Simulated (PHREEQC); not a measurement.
PHREEQC input (ion-association model, wateq4f.dat):

```
SOLUTION 1
  temp 5
  units mol/kgw
  pH 7 charge
  As(5) 0.00083
  Na 0.288
  Cl 0.158
  Ca 0.079
END
```

Output:

```
Initial solution 1.

-----------------------------Solution composition------------------------------

	Elements           Molality       Moles

	As(5)             8.300e-04   8.300e-04
	Ca                7.900e-02   7.900e-02
	Cl                1.580e-01   1.580e-01
	Na                2.880e-01   2.880e-01

----------------------------Description of solution----------------------------

                                       pH  =  13.898      Charge balance
                                       pe  =   4.000
                        Activity of water  =   0.987
                 Ionic strength (mol/kgw)  =   3.956e-01
                       Mass of water (kg)  =   1.000e+00
                 Total alkalinity (eq/kg)  =   2.872e-01
                       Temperature (°C)  =   5.00
                  Electrical balance (eq)  =   4.441e-16
 Percent error, 100*(Cat-|An|)/(Cat+|An|)  =   0.00
                               Iterations  =  12
                                  Total H  = 1.112979e+02
                                  Total O  = 5.579505e+01

----------------------------Distribution of species----------------------------

                                               Log       Log       Log    mole V
   Species          Molality    Activity  Molality  Activity     Gamma  cm³/mol

   OH-             2.196e-01   1.447e-01    -0.658    -0.840    -0.181     (0)
   H+              1.626e-14   1.264e-14   -13.789   -13.898    -0.109      0.00
   H2O             5.551e+01   9.873e-01     1.744    -0.006     0.000     18.02
As(5)         8.300e-04
   AsO4-3          8.283e-04   5.353e-05    -3.082    -4.271    -1.190     (0)
   HAsO4-2         1.731e-06   5.124e-07    -5.762    -6.290    -0.529     (0)
   H2AsO4-         1.394e-13   1.028e-13   -12.856   -12.988    -0.132     (0)
   H3AsO4          1.928e-25   2.112e-25   -24.715   -24.675     0.040     (0)
Ca            7.900e-02
   CaOH+           6.593e-02   4.782e-02    -1.181    -1.320    -0.140     (0)
   Ca+2            1.307e-02   3.689e-03    -1.884    -2.433    -0.549     (0)
Cl            1.580e-01
   Cl-             1.580e-01   1.056e-01    -0.801    -0.977    -0.175     (0)
H(0)          2.557e-39
   H2              1.278e-39   1.400e-39   -38.893   -38.854     0.040     (0)
Na            2.880e-01
   Na+             2.880e-01   2.080e-01    -0.541    -0.682    -0.141     (0)
O(0)          4.564e-22
   O2              2.282e-22   2.500e-22   -21.642   -21.602     0.040     (0)

------------------------------Saturation indices-------------------------------

  Phase               SI** log IAP   log K(278 K,   1 atm)

  As2O5(cr)       -57.96    -49.33    8.63  As2O5
  Ca3(AsO4)2:4w     3.04    -15.86  -18.91  Ca3(AsO4)2:4H2O
  H2(g)           -35.80    -38.85   -3.06  H2
  H2O(g)           -2.07     -0.01    2.06  H2O
  Halite           -3.19     -1.66    1.53  NaCl
  O2(g)           -18.89    -21.60   -2.71  O2
  Portlandite       0.92     25.35   24.43  Ca(OH)2

**For a gas, SI = log10(fugacity). Fugacity = pressure * phi / 1 atm.
  For ideal gases, phi = 1.
```

Precipitation was switched off in this run. Examples of supersaturated solids here: Portlandite. Others may be too. Complexes and solids missing from the database can't appear. Constants without temperature data keep their 25 °C values here. The database has no arsenate complexes of Ca. Rows of some solids may be left out of the saturation table. The pe isn't typed and stays at its default of 4, so the indices of metals, sulfur and redox gases mean little. Solids whose constants lack an enthalpy keep their 25 °C log K in the table.
